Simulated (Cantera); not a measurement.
What does this Cantera script print?

```python
import numpy as np
import cantera as ct

gas_names = """
    C CF CF2 CF3 CF4 CH CHF3 CH2 CH2F2 CH3 CH3F CH4 C2 C2F2 C2F4 C2H C2HF C2H2,acetylene C2H2,vinylidene
    C2H3,vinyl C2H4 C2H5 C2H6 C3 C3H3,propargyl C3H4,allene C3H4,propyne C3H4,cyclo- C3H5,allyl
    C3H6,propylene C3H6,cyclo- C3H7,n-propyl C3H7,i-propyl C3H8 C4 C4H2 C4H4,1,3-cyclo- C4H6,butadiene
    C4H6,2-butyne C4H6,cyclo- C4H8,1-butene C4H8,cis2-buten C4H8,tr2-butene C4H8,isobutene C4H8,cyclo-
    C4H9,n-butyl C4H9,i-butyl C4H9,s-butyl C4H9,t-butyl C4H10,isobutane C4H10,n-butane C5 C5H6,1,3cyclo-
    C5H8,cyclo- C5H10,1-pentene C5H10,cyclo- C5H11,pentyl C5H11,t-pentyl C5H12,n-pentane C5H12,i-pentane
    CH3C(CH3)2CH3 C6H2 C6H5,phenyl C6H6 C6H10,cyclo- C6H12,1-hexene C6H12,cyclo- C6H13,n-hexyl
    C7H7,benzyl C7H8 C7H14,1-heptene C7H15,n-heptyl C7H16,n-heptane C8H8,styrene C8H10,ethylbenz
    C8H16,1-octene C8H17,n-octyl C8H18,isooctane C8H18,n-octane C9H19,n-nonyl C10H8,naphthale
    C10H21,n-decyl C12H9,o-bipheny C12H10,bipheny F F2 H HF H2 H2F2 H3F3 H4F4 H5F5 H6F6 H7F7
""".split()
cond_names = """
    C(gr) C6H6(L) C7H8(L) C8H18(L),n-octa
""".split()


def load(file, names, dense=False):
    # The tables refer to 1 bar. Condensed volumes are neglected.
    table = {s.name: s for s in ct.Species.list_from_file(file)}
    out = []
    for n in names:
        d = dict(table[n].input_data)
        d["thermo"] = dict(d["thermo"], **{"reference-pressure": 1e5})
        if dense:
            d["equation-of-state"] = {"model": "constant-volume", "density": "1e6 g/cm^3"}
        out.append(ct.Species.from_dict(d))
    return out


gas = ct.Solution(thermo="ideal-gas", species=load("nasa_gas.yaml", gas_names))
cond = {s.name: ct.Solution(thermo="fixed-stoichiometry", species=[s], name=s.name)
        for s in load("nasa_condensed.yaml", cond_names, dense=True)}
atoms = {
    'CH2F2': {'C': 1, 'H': 2, 'F': 2},
    'CH4': {'C': 1, 'H': 4},
    'H2': {'H': 2},
    'F2': {'F': 2},
}
top_T = {'C(gr)': 4500}  # K; cautious upper limits of use, not melting points


def equilibrate(T, P, feed):
    n = {}
    for name, mol in feed.items():
        for a, k in atoms[name].items():
            n[a] = n.get(a, 0.0) + k * mol
    gas.TPX = T, P, n
    mass = sum(n.values()) * gas.mean_molecular_weight
    gas.equilibrate("TP")
    valid = [c for c in cond.values() if c.min_temp <= T <= top_T.get(c.name, c.max_temp)]
    mix = ct.Mixture([(gas, mass / gas.mean_molecular_weight)] + [(c, 0.0) for c in valid])
    mix.T, mix.P = T, P
    mix.equilibrate("TP", solver="vcs", rtol=1e-11, max_steps=5000)
    return mix


results = []
feed = {'CH2F2': 1, 'CH4': 0.7, 'H2': 0.36, 'F2': 0.021}  # mol
T = 825  # K
P = 10000  # Pa
mix = equilibrate(T, P, feed)
results.append((T, P, feed, dict(zip(mix.species_names, mix.species_moles))))
x = sorted(zip(gas.X, gas.species_names), reverse=True)
print(f"T = {T:g} K  P = {P:g} Pa  gas = {mix.phase_moles(0):.4g} mol")
print("   x: " + "  ".join(f"{s} {v:.3e}" for v, s in x if v > 0.001))
print("   condensed (mol): " + ("  ".join(f"{mix.phase(i).name} {mix.phase_moles(i):.4g}"
      for i in range(1, mix.n_phases) if mix.phase_moles(i) > 1e-12) or "none"))
```

It prints:

```
T = 825 K  P = 10000 Pa  gas = 3.718 mol
   x: HF 5.493e-01  H2 4.337e-01  CH4 1.702e-02
   condensed (mol): C(gr) 1.637
```

Cantera equilibrium calculation (NASA polynomials, part measured and part estimated; ideal gas, pure solids and liquids).
